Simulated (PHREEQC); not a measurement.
# Buffer: speciation

Solution (25 °C): 0.014 mol NaHSO4, 0.00015 mol NH3 and 0.087 mol LiCl per kg of water. Closed to the air; pH follows from the charge balance.

Model: ion-association model, wateq4f.dat, run in PHREEQC.

Each row changes one thing in this solution. This is a speciation only: nothing precipitates in the calculation.

```csv
case,pH,ionic strength (mol/kgw)
as made,2.07,0.119
NH3 replaced by NH4HSO4 at the same molality,2.06,0.119
0.003 mol/kgw KI added,2.07,0.122
NH3 left out,2.06,0.119
temperature from 25 to 35 °C,2.09,0.118
temperature from 25 to 40 °C,2.10,0.118
NaHSO4 left out,9.61,0.0871
```

Away from 25 °C the constants follow the database's enthalpies or fits; those with neither stay at their 25 °C values.
